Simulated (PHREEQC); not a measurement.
PHREEQC input (ion-association model, wateq4f.dat):

```
SOLUTION 1
  temp 52
  units mol/kgw
  pH 7 charge
  Cl 0.46
  Zn 0.23
  B 0.05
  S(6) 0.00726
END
```

Output (species under 1e-10 mol/kgw left out):

```
Initial solution 1.

-----------------------------Solution composition------------------------------

	Elements           Molality       Moles

	B                 5.000e-02   5.000e-02
	Cl                4.600e-01   4.600e-01
	S(6)              7.260e-03   7.260e-03
	Zn                2.300e-01   2.300e-01

----------------------------Description of solution----------------------------

                                       pH  =   2.000      Charge balance
                                       pe  =   4.000
                        Activity of water  =   0.989
                 Ionic strength (mol/kgw)  =   4.809e-01
                       Mass of water (kg)  =   1.000e+00
                 Total alkalinity (eq/kg)  =  -1.452e-02
                       Temperature (°C)  =  52.00
                  Electrical balance (eq)  =  -3.096e-17
 Percent error, 100*(Cat-|An|)/(Cat+|An|)  =  -0.00
                               Iterations  =  10
                                  Total H  = 1.111770e+02
                                  Total O  = 5.568526e+01

----------------------------Distribution of species----------------------------

                                               Log       Log       Log    mole V
   Species          Molality    Activity  Molality  Activity     Gamma  cm³/mol

   H+              1.323e-02   1.001e-02    -1.879    -2.000    -0.121      0.00
   H2O             5.551e+01   9.893e-01     1.744    -0.005     0.000     18.25
B             5.000e-02
   H3BO3           5.000e-02   5.585e-02    -1.301    -1.253     0.048     (0)
   H2BO3-          8.685e-09   5.044e-09    -8.061    -8.297    -0.236     (0)
Cl            4.600e-01
   Cl-             3.329e-01   2.107e-01    -0.478    -0.676    -0.199     (0)
   ZnCl+           8.004e-02   5.127e-02    -1.097    -1.290    -0.193     (0)
   ZnCl2           1.118e-02   1.249e-02    -1.951    -1.903     0.048     (0)
   ZnCl3-          5.350e-03   3.427e-03    -2.272    -2.465    -0.193     (0)
   ZnCl4-2         2.162e-03   4.403e-04    -2.665    -3.356    -0.691     (0)
   ZnOHCl          1.873e-08   2.092e-08    -7.728    -7.679     0.048     (0)
S(6)          7.260e-03
   ZnSO4           3.527e-03   3.939e-03    -2.453    -2.405     0.048     (0)
   SO4-2           2.349e-03   4.578e-04    -2.629    -3.339    -0.710     (0)
   HSO4-           1.295e-03   8.503e-04    -2.888    -3.070    -0.183     (0)
   Zn(SO4)2-2      4.495e-05   1.211e-05    -4.347    -4.917    -0.569     (0)
Zn            2.300e-01
   Zn+2            1.277e-01   3.034e-02    -0.894    -1.518    -0.624     (0)
   ZnCl+           8.004e-02   5.127e-02    -1.097    -1.290    -0.193     (0)
   ZnCl2           1.118e-02   1.249e-02    -1.951    -1.903     0.048     (0)
   ZnCl3-          5.350e-03   3.427e-03    -2.272    -2.465    -0.193     (0)
   ZnSO4           3.527e-03   3.939e-03    -2.453    -2.405     0.048     (0)
   ZnCl4-2         2.162e-03   4.403e-04    -2.665    -3.356    -0.691     (0)
   Zn(SO4)2-2      4.495e-05   1.211e-05    -4.347    -4.917    -0.569     (0)
   ZnOH+           2.984e-08   2.150e-08    -7.525    -7.668    -0.142     (0)
   ZnOHCl          1.873e-08   2.092e-08    -7.728    -7.679     0.048     (0)

------------------------------Saturation indices-------------------------------

  Phase               SI** log IAP   log K(325 K,   1 atm)

  Bianchite        -3.11     -4.89   -1.77  ZnSO4:6H2O
  Goslarite        -3.13     -4.89   -1.76  ZnSO4:7H2O
  H2(g)           -12.00    -15.26   -3.26  H2
  H2O(g)           -0.87     -0.00    0.87  H2O
  O2(g)           -50.85    -53.89   -3.04  O2
  Zincite(c)       -7.33      2.48    9.81  ZnO
  Zincosite        -6.70     -4.86    1.84  ZnSO4
  Zn(OH)2-a        -9.98      2.47   12.45  Zn(OH)2
  Zn(OH)2-b        -9.28      2.47   11.75  Zn(OH)2
  Zn(OH)2-c        -9.73      2.47   12.20  Zn(OH)2
  Zn(OH)2-e        -9.03      2.47   11.50  Zn(OH)2
  Zn(OH)2-g        -9.24      2.47   11.71  Zn(OH)2
  Zn2(OH)2SO4      -9.89     -2.39    7.50  Zn2(OH)2SO4
  Zn2(OH)3Cl      -12.93      2.27   15.20  Zn2(OH)3Cl
  Zn3O(SO4)2      -22.48     -7.24   15.25  ZnO:2ZnSO4
  Zn4(OH)6SO4     -25.84      2.56   28.40  Zn4(OH)6SO4
  Zn5(OH)8Cl2     -31.48      7.02   38.50  Zn5(OH)8Cl2
  ZnCl2            -8.84     -2.87    5.97  ZnCl2
  ZnMetal         -33.04     -9.52   23.52  Zn
  ZnO(a)           -8.83      2.48   11.31  ZnO
  ZnSO4:H2O        -3.64     -4.86   -1.22  ZnSO4:H2O

**For a gas, SI = log10(fugacity). Fugacity = pressure * phi / 1 atm.
  For ideal gases, phi = 1.
```

This is a speciation only: nothing precipitates in the calculation. Complexes and solids missing from the database can't appear. Away from 25 °C the constants follow the database's enthalpies or fits; those with neither stay at their 25 °C values. Rows of some solids may be left out of the saturation table. The pe isn't typed and stays at its default of 4, so the indices of metals, sulfur and redox gases mean little. Solids whose constants lack an enthalpy keep their 25 °C log K in the table.
